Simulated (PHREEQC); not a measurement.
PHREEQC input (ion-association model, wateq4f.dat):

```
SOLUTION 1
  temp 25
  units mol/kgw
  pH 7 charge
  S(6) 0.10021
  Ni 0.00021
END
```

Output (species under 1e-10 mol/kgw left out):

```
Initial solution 1.

-----------------------------Solution composition------------------------------

	Elements           Molality       Moles

	Ni                2.100e-04   2.100e-04
	S(6)              1.002e-01   1.002e-01

----------------------------Description of solution----------------------------

                                       pH  =   1.014      Charge balance
                                       pe  =   4.000
                        Activity of water  =   0.996
                 Ionic strength (mol/kgw)  =   1.391e-01
                       Mass of water (kg)  =   1.000e+00
                 Total alkalinity (eq/kg)  =  -2.000e-01
                       Temperature (°C)  =  25.00
                  Electrical balance (eq)  =  -4.122e-10
 Percent error, 100*(Cat-|An|)/(Cat+|An|)  =  -0.00
                               Iterations  =   8
                                  Total H  = 1.112124e+02
                                  Total O  = 5.590706e+01

----------------------------Distribution of species----------------------------

                                               Log       Log       Log    mole V
   Species          Molality    Activity  Molality  Activity     Gamma  cm³/mol

   H+              1.193e-01   9.684e-02    -0.923    -1.014    -0.090      0.00
   H2O             5.551e+01   9.963e-01     1.744    -0.002     0.000     18.07
Ni            2.100e-04
   Ni+2            1.484e-04   5.039e-05    -3.829    -4.298    -0.469     (0)
   NiSO4           6.153e-05   6.353e-05    -4.211    -4.197     0.014     (0)
   Ni(SO4)2-2      6.497e-08   2.206e-08    -7.187    -7.656    -0.469     (0)
S(6)          1.002e-01
   HSO4-           8.074e-02   6.088e-02    -1.093    -1.216    -0.123     (0)
   SO4-2           1.941e-02   6.466e-03    -1.712    -2.189    -0.477     (0)
   NiSO4           6.153e-05   6.353e-05    -4.211    -4.197     0.014     (0)
   Ni(SO4)2-2      6.497e-08   2.206e-08    -7.187    -7.656    -0.469     (0)

------------------------------Saturation indices-------------------------------

  Phase               SI** log IAP   log K(298 K,   1 atm)

  Bunsenite       -14.72     -2.27   12.45  NiO
  H2(g)           -10.03    -13.18   -3.15  H2
  H2O(g)           -1.51     -0.00    1.51  H2O
  Morenosite       -4.14     -6.50   -2.36  NiSO4:7H2O
  Ni(OH)2         -13.07     -2.27   10.80  Ni(OH)2
  Ni4(OH)6SO4     -45.31    -13.31   32.00  Ni4(OH)6SO4
  O2(g)           -63.14    -66.03   -2.89  O2
  Retgersite       -4.46     -6.50   -2.04  NiSO4:6H2O

**For a gas, SI = log10(fugacity). Fugacity = pressure * phi / 1 atm.
  For ideal gases, phi = 1.
```

No solid was allowed to form. Species that the database lacks are ignored. Rows of some solids may be left out of the saturation table. The pe isn't typed and stays at its default of 4, so the indices of metals, sulfur and redox gases mean little.
